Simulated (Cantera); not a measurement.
A freely propagating, adiabatic, planar premixed flame of C2H4 : O2 : N2 = 1 : 4.11 : 16.4 (molar parts), unburnt at 425 K and 5.00 bar; mixture-averaged transport, grid criteria slope 0.08 and curve 0.16, no radiation.

Detailed kinetics in Cantera: GRI-Mech 3.0 (53 species, 325 reactions). GRI-Mech 3.0 was tuned for natural gas; its chemistry of ethylene as a main component is partial and can be far from experiment. Burning velocities carry a grid error of a few per cent, more on coarse grids.

Task: Predict: laminar burning velocity; thermal thickness; peak x(CH2CO); peak x(O); peak x(C2H); peak x(OH).

Result: 
```
Item                          Value
------------------------  ---------
laminar burning velocity  53.0 cm/s
thermal thickness         0.0897 mm
peak x(CH2CO)               0.00203
peak x(O)                   0.00272
peak x(C2H)                 2.73e-7
peak x(OH)                  0.00467
```
